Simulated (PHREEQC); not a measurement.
**Hard or scaling water: speciation**

Dissolve 7.7 mmol/kgw CaSO4, 0.059 mmol/kgw Na2HPO4 and 74 mmol/kgw KCl at 29 °C. Closed to the air; pH follows from the charge balance.

The numbers come from PHREEQC with the ion-association model, wateq4f.dat.

Each row changes one thing in this solution. This is a speciation only: nothing precipitates in the calculation.

```json
[
 {"case": "as made", "pH": "7.76", "ionic strength (mol/kgw)": "0.0984", "SO4-2 (mol/kgw)": "0.00553", "KSO4- (mol/kgw)": "0.00110", "CaSO4 (mol/kgw)": "0.00107", "HPO4-2 (mol/kgw)": "3.18e-5", "SI of Gypsum (CaSO4:2H2O)": "-0.69", "SI of Halite (NaCl)": "-6.88"},
 {"case": "KCl from 0.074 to 0.148 mol/kgw", "pH": "7.77", "ionic strength (mol/kgw)": "[?]", "SO4-2 (mol/kgw)": "0.00526", "KSO4- (mol/kgw)": "0.00170", "CaSO4 (mol/kgw)": "0.000740", "HPO4-2 (mol/kgw)": "3.48e-5", "SI of Gypsum (CaSO4:2H2O)": "-0.85", "SI of Halite (NaCl)": "-6.62"},
 {"case": "0.0044 mol/kgw CsF added", "pH": "7.77", "ionic strength (mol/kgw)": "0.103", "SO4-2 (mol/kgw)": "0.00557", "KSO4- (mol/kgw)": "0.00109", "CaSO4 (mol/kgw)": "0.00104", "HPO4-2 (mol/kgw)": "3.22e-5", "SI of Gypsum (CaSO4:2H2O)": "-0.71", "SI of Halite (NaCl)": "-6.88"},
 {"case": "temperature from 29 to 90 °C", "pH": "[?]", "ionic strength (mol/kgw)": "0.0965", "SO4-2 (mol/kgw)": "0.00466", "KSO4- (mol/kgw)": "0.00191", "CaSO4 (mol/kgw)": "0.00113", "HPO4-2 (mol/kgw)": "2.17e-5", "SI of Gypsum (CaSO4:2H2O)": "-0.66", "SI of Halite (NaCl)": "-7.02"},
 {"case": "Na2HPO4 from 5.9e-05 to 0.000295 mol/kgw", "pH": "[?]", "ionic strength (mol/kgw)": "0.0988", "SO4-2 (mol/kgw)": "0.00554", "KSO4- (mol/kgw)": "0.00110", "CaSO4 (mol/kgw)": "0.00106", "HPO4-2 (mol/kgw)": "0.000160", "SI of Gypsum (CaSO4:2H2O)": "-0.70", "SI of Halite (NaCl)": "-6.18"}
]
```

Q: What belongs in the gaps?

A: 
- KCl from 0.074 to 0.148 mol/kgw, ionic strength (mol/kgw): 0.172
- temperature from 29 to 90 °C, pH: 7.14
- Na2HPO4 from 5.9e-05 to 0.000295 mol/kgw, pH: 7.81

Species that the database lacks are ignored. Some of these states are supersaturated (in Hydroxyapatite, Fluorite, Fluorapatite, for instance). H3PO4, which wateq4f.dat lacks, is added to it with the constant of phreeqc.dat. Away from 25 °C the constants follow the database's enthalpies or fits; those with neither stay at their 25 °C values.
